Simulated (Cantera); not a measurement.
An adiabatic, constant-volume homogeneous reactor starts with C2H4 : O2 : N2 = 1 : 4.23 : 22 (molar parts), at 1723 K and 0.420 bar. Integrator tolerance rtol = 1e-08.

Computed with Cantera and GRI-Mech 3.0 (53 species, 325 reactions). GRI-Mech 3.0 was tuned for natural gas; its chemistry of ethylene as a main component is partial and can be far from experiment.

### Question
What does this change do: C2H4 1 to 1.7 parts?

### Answer
| quantity | before | after |
|---|---|---|
| time of steepest temperature rise | 46.7 µs | 40.5 µs |
| temperature at 1.00 s | 2731 K | 2896 K |
| equilibrium temperature | 2731 K | 2896 K |
| x(C2H4) at 1.00 s | <1e-12 (gas-phase equilibrium <1e-12) | <1e-12 (gas-phase equilibrium <1e-12) |
| x(O2) at 1.00 s | 0.0449 (gas-phase equilibrium 0.0449) | 0.0123 (gas-phase equilibrium 0.0123) |
| x(NO2) at 1.00 s | 4.19e-6 (gas-phase equilibrium 4.19e-6) | 1.29e-6 (gas-phase equilibrium 1.29e-6) |
| x(HCN) at 1.00 s | 2.41e-10 (gas-phase equilibrium 2.41e-10) | 5.15e-9 (gas-phase equilibrium 5.15e-9) |
| x(C2H6) at 1.00 s | <1e-12 (gas-phase equilibrium <1e-12) | <1e-12 (gas-phase equilibrium <1e-12) |
| x(CO) at 1.00 s | 0.0280 (gas-phase equilibrium 0.0280) | 0.0787 (gas-phase equilibrium 0.0787) |

### Question
What does this change do: initial temperature 1723 to 1775 K?

### Answer
```csv
quantity,before,after
time of steepest temperature rise,46.7 µs,40.3 µs
temperature at 1.00 s,2731 K,2748 K
equilibrium temperature,2731 K,2748 K
x(C2H4) at 1.00 s,<1e-12 (gas-phase equilibrium <1e-12),<1e-12 (gas-phase equilibrium <1e-12)
x(O2) at 1.00 s,0.0449 (gas-phase equilibrium 0.0449),0.0451 (gas-phase equilibrium 0.0451)
x(NO2) at 1.00 s,4.19e-6 (gas-phase equilibrium 4.19e-6),4.19e-6 (gas-phase equilibrium 4.19e-6)
x(HCN) at 1.00 s,2.41e-10 (gas-phase equilibrium 2.41e-10),2.74e-10 (gas-phase equilibrium 2.74e-10)
x(C2H6) at 1.00 s,<1e-12 (gas-phase equilibrium <1e-12),<1e-12 (gas-phase equilibrium <1e-12)
x(CO) at 1.00 s,0.0280 (gas-phase equilibrium 0.0280),0.0293 (gas-phase equilibrium 0.0293)
```
